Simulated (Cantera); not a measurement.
Input: 1 mol SiC, 0.11 mol CO2, 9.6 mol N2, equilibrated at 1330 Pa.

These are equilibrium values from Cantera (NASA tables, ideal gas, pure condensed phases), not measurements of a reactor. Candidate condensed phases: C, Si, SiC, SiO2, Si2N2O, Si3N4; 34 gas species. Mutual solubility and eutectic melting of coexisting phases are not modelled. Kinetics and transport are ignored.

Q: At 1625 K, list the 3 most abundant gas species with their mole fractions, and the condensed phases.

A: N2 0.981, CO 0.0185, SiO 0.000854. Condensed: SiC(s) + Si2N2O(s).
